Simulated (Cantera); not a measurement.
Mixture: C₂H₄ : O₂ : N₂ : H₂ = 1 : 1.5 : 6 : 0.011 (molar parts), equivalence ratio 2.0, at 1.01 bar, adiabatic and at constant volume. Ignition delay is the time to a rise of 400 K.

Computed with Cantera and GRI-Mech 3.0 (53 species, 325 reactions). GRI-Mech 3.0 was tuned for natural gas; its chemistry of ethylene as a main component is partial and can be far from experiment.

Predict: delay at 1000 K; delay at 1100 K; delay at 1200 K; delay at 1300 K; delay at 1400 K; delay at 1500 K; delay at 1600 K; apparent activation energy between 1400 and 1600 K.


| Quantity | Value |
|---|---|
| delay at 1000 K | 94.9 ms |
| delay at 1100 K | 6.24 ms |
| delay at 1200 K | 0.430 ms |
| delay at 1300 K | 89.0 µs |
| delay at 1400 K | 41.7 µs |
| delay at 1500 K | 25.4 µs |
| delay at 1600 K | 17.3 µs |
| apparent activation energy between 1400 and 1600 K | 82 kJ/mol |
